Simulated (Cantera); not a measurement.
**Adiabatic ignition**

An adiabatic, constant-volume homogeneous reactor starts with CH₄ : O₂ : N₂ = 1 : 1.67 : 17 (molar parts), equivalence ratio 1.2, at 1250 K and 10.0 bar.

Model: GRI-Mech 3.0 (53 species, 325 reactions), integrated in Cantera.

```tsv
t (s)	T (K)	P (bar)	x CH₄	x O₂	x CH₂O	x H₂O₂	x C₂H	x CH₂CO	x CO₂
3.00e-6	1250	10.0	0.0508	0.0849	1.56e-10	1.10e-10	<1e-12	<1e-12	<1e-12
8.42e-6	1250	10.0	0.0508	0.0849	1.26e-9	7.72e-10	<1e-12	<1e-12	<1e-12
2.36e-5	1250	10.00	0.0508	0.0849	1.09e-8	4.49e-9	<1e-12	<1e-12	<1e-12
6.62e-5	1250	10.00	0.0508	0.0849	1.09e-7	1.81e-8	<1e-12	<1e-12	5.46e-12
0.000186	1250	10.0	0.0508	0.0849	1.39e-6	4.18e-8	<1e-12	<1e-12	2.62e-10
0.000521	1250	10.0	0.0508	0.0849	1.26e-5	5.53e-8	<1e-12	4.49e-11	5.90e-9
0.00146	1251	10.0	0.0507	0.0848	5.89e-5	1.14e-7	<1e-12	1.77e-9	4.42e-8
0.00410	1256	10.0	0.0500	0.0843	0.000310	5.58e-7	<1e-12	1.41e-7	1.04e-6
0.0115	2324	18.9	<1e-12	1.72e-5	1.90e-9	7.46e-9	<1e-12	<1e-12	0.0285
0.0323	2323	18.9	<1e-12	1.70e-5	1.91e-9	7.39e-9	<1e-12	<1e-12	0.0285
0.0906	2323	18.9	<1e-12	1.70e-5	1.91e-9	7.39e-9	<1e-12	<1e-12	0.0285
0.254	2323	18.9	<1e-12	1.70e-5	1.91e-9	7.39e-9	<1e-12	<1e-12	0.0285
0.713	2323	18.9	<1e-12	1.70e-5	1.91e-9	7.39e-9	<1e-12	<1e-12	0.0285
2.00	2323	18.9	<1e-12	1.70e-5	1.91e-9	7.39e-9	<1e-12	<1e-12	0.0285
```
x: mole fraction; the columns are a selection and need not sum to one.

The time of steepest temperature rise is 7.39 ms and the temperature at 2.00 s is 2323 K. The equilibrium temperature is 2323 K and the x(CH₄) at 2.00 s is <1e-12 (gas-phase equilibrium 1.10e-12). The x(O₂) at 2.00 s is 1.70e-5 (gas-phase equilibrium 1.70e-5) and the x(CH₂O) at 2.00 s is 1.91e-9 (gas-phase equilibrium 1.91e-9).
